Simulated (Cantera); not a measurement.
# Equilibrium for silicon oxide and oxynitride deposition: HMDSO + H2O + N2

Input: 1 mol HMDSO, a varied amount of H2O, 1.1 mol N2, held at 3.98 Torr.

Method: chemical equilibrium by Gibbs-energy minimisation in Cantera with the NASA 1993 tables (ideal gas, pure condensed phases). Candidate condensed phases: C, C6H6, C7H8, C8H18, H2O, Si, SiC, SiO2, Si2N2O, Si3N4; 151 gas species. The feed counts by its element totals alone. N2 is the only nitrogen source here; it is nearly inert below about 1500 K, so the nitride shown seldom forms there in practice. Mutual solubility and eutectic melting of coexisting phases are not modelled. The tables hold silica as quartz up to 1696 K and as liquid above; real silica turns to tridymite and cristobalite and melts near 1996 K. Equilibrium is a limit: real reactors are often held back by kinetics, nucleation or transport.

Stable condensed phases:

```
T in K \ n(H2O) in mol
         0.7   1 1.5 2.1 3.1 4.5 6.6 9.6
   1898    A   A   A   A   B   B   B   C
   1823    A   A   A   A   B   B   B   C
   1748    A   A   A   A   B   B   B   C
   1673    A   A   A   A   B   B   B   C
   1598    A   A   A   A   B   D   E   C
   1523    A   A   A   A   B   D   F   C
   1448    A   A   A   A   D   D   F   C
   1373    G   H   H   H   H   H   F   C
   1298    H   H   H   H   H   H   F   C
   1223    H   H   I   I   I   I   I   C
   1148    I   I   I   I   I   J   J   C
   1073    I   I   I   I   I   J   J   C
    998    I   I   I   I   J   J   J   C
```

A: C + SiC; B: SiC; C: SiO2; D: SiC + Si2N2O; E: Si2N2O; F: SiO2 + Si2N2O; G: C + SiC + Si2N2O; H: C + Si2N2O; I: C + SiO2 + Si2N2O; J: C + SiO2.
